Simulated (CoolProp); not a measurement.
R1234ze(Z) at 298.15 K and 4 MPa is throttled through a valve to 2.66 MPa with no heat exchange. Each further row changes one setting.

The numbers come from the reference Helmholtz-energy equation of state, Akasaka 2019 in CoolProp.

```
case                       temperature change (K)  final density (kg/m³)
-------------------------  ----------------------  ---------------------
as stated                                    +0.3                   1230
outlet pressure 0.798 MPa                    +0.8                   1220
outlet pressure 3.46 MPa                     +0.1                   1240
```
